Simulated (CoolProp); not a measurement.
A single-stage vapour-compression cycle with the fluid: evaporating at 304.15 K (dew point), condensing at 368.15 K (bubble point), superheat 5 K, subcooling 2 K, compressor efficiency 0.7, no pressure losses. The same conditions are run with several fluids, on thermodynamics alone (safety and materials aside).

Values from CoolProp's reference Helmholtz-energy equation of state of each fluid (trans-2-butene: Lemmon 2005; R123: Younglove 1994; cyclopentane: Gedanitz 2015; R1336mzz(Z): McLinden 2020; CF3OCH3 (HFE-143m): Akasaka 2012; carbonyl sulfide: Lemmon 2006).

Task: Rank trans-2-butene, R123, cyclopentane, R1336mzz(Z), CF3OCH3 (HFE-143m), carbonyl sulfide by cooling COP, highest first.

Result: cyclopentane (2.68), R123 (2.47), trans-2-butene (2.34), R1336mzz(Z) (2.22), carbonyl sulfide (1.97), CF3OCH3 (HFE-143m) (1.67)

```tsv
fluid	pressure ratio	discharge temperature (K)	refrigerating effect (kJ/kg)	volumetric capacity (kJ/m³)
trans-2-butene	4.84	380.5	225	1500
R123	6.18	379.2	106	748
cyclopentane	6.93	388.5	284	422
R1336mzz(Z)	6.78	368.1	89.3	553
CF3OCH3 (HFE-143m)	4.41	382.8	71.8	2270
carbonyl sulfide	3.58	430.8	139	5830
```

The compression ends wet for: R1336mzz(Z).
